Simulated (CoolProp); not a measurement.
A single-stage vapour-compression cycle with the fluid: evaporating at 284.15 K (dew point), condensing at 344.15 K (bubble point), superheat 0 K, subcooling 0 K, compressor efficiency 0.9, no pressure losses. The same conditions are run with several fluids, on thermodynamics alone (safety and materials aside).

Values from CoolProp's reference Helmholtz-energy equation of state of each fluid (diethyl ether: Thol 2014; R236EA: Rui 2013; isobutane: Bücker 2006; n-perfluoropentane: Gao 2022; R11: Jacobsen 1992; acetone: Lemmon 2006).

```csv
fluid,cooling COP,pressure ratio,discharge temperature (K),refrigerating effect (kJ/kg),volumetric capacity (kJ/m³)
diethyl ether,3.18,7.81,344.2,234,305
R236EA,2.80,6.54,344.1,(withheld),710
isobutane,(withheld),4.88,344.2,190,1150
n-perfluoropentane,1.96,7.65,344.2,30.9,(withheld)
R11,3.46,(withheld),(withheld),132,497
acetone,3.60,10.1,373.4,417,169
```

**Question.** Some entries are withheld; supply them.

**Answer.** 
- R236EA, refrigerating effect (kJ/kg): 85.2
- isobutane, cooling COP: 2.87
- n-perfluoropentane, volumetric capacity (kJ/m³): 192
- R11, pressure ratio: 6.63
- R11, discharge temperature (K): 356.0

The compression ends wet for: diethyl ether; R236EA; isobutane; n-perfluoropentane.
